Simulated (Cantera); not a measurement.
# Reactions in the system H-Li-O

Source: NASA polynomial tables (part measured, part estimated), evaluated in Cantera. Values are per mole of reaction as written; species without (g) are pure solids or liquids, kept so even where they would boil at 1 bar.

O3(g) + 3 H(g) + 3 Li(g) ⇌ 3 LiOH

| T (K) | ΔH° (kJ) | ΔS° (J/K) | ΔG° (kJ) | log10 K | condensed phases |
|---|---|---|---|---|---|
| 300 | -2728.5 | -870.8 | -2467.3 | 429.59 | LiOH(s) |
| 1748 | -2577.5 | -704.5 | -1346.0 | 40.22 | LiOH(l) |
| 1798 | -2573.8 | -702.5 | -1310.8 | 38.08 | LiOH(l) |
| 1848 | -2570.2 | -700.5 | -1275.7 | 36.06 | LiOH(l) |
| 1898 | -2566.7 | -698.6 | -1240.7 | 34.15 | LiOH(l) |
| 1948 | -2563.2 | -696.8 | -1205.8 | 32.33 | LiOH(l) |
| 1998 | -2559.8 | -695.1 | -1171.0 | 30.61 | LiOH(l) |
| 2048 | -2556.4 | -693.4 | -1136.3 | 28.98 | LiOH(l) |
| 2098 | -2553.2 | -691.8 | -1101.7 | 27.43 | LiOH(l) |
| 2148 | -2549.9 | -690.3 | -1067.2 | 25.95 | LiOH(l) |
